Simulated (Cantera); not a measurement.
Source: NASA polynomial tables (part measured, part estimated), evaluated in Cantera. Values are per mole of reaction as written; species without (g) are pure solids or liquids, kept so even where they would boil at 1 bar.

12 CH3(g) + 5 CO2(g) + 6 KOH → 3 K2CO3 + 7 C2H5OH(g)

```
T (K)  ΔH° (kJ)  ΔS° (J/K)  ΔG° (kJ)  log10 K  condensed phases
-----  --------  ---------  --------  -------  ----------------
300         ___        ___       ___      ___  KOH(s), K2CO3(s)
1223        ___        ___       ___      ___  KOH(l), K2CO3(l)
1273        ___        ___       ___      ___  KOH(l), K2CO3(l)
1323    -2350.5    -1601.5    -231.7     9.15  KOH(l), K2CO3(l)
1373        ___        ___       ___      ___  KOH(l), K2CO3(l)
1423    -2333.1    -1588.8     -72.2     2.65  KOH(l), K2CO3(l)
```

Task: Complete the blanks.

Result: 
- 300, ΔH° (kJ): -2342.5
- 300, ΔS° (J/K): -1441.2
- 300, ΔG° (kJ): -1910.2
- 300, log10 K: 332.59
- 1223, ΔH° (kJ): -2367.4
- 1223, ΔS° (J/K): -1614.8
- 1223, ΔG° (kJ): -392.5
- 1223, log10 K: 16.76
- 1273, ΔH° (kJ): -2359.0
- 1273, ΔS° (J/K): -1608.0
- 1273, ΔG° (kJ): -312.0
- 1273, log10 K: 12.80
- 1373, ΔH° (kJ): -2341.9
- 1373, ΔS° (J/K): -1595.1
- 1373, ΔG° (kJ): -151.8
- 1373, log10 K: 5.78
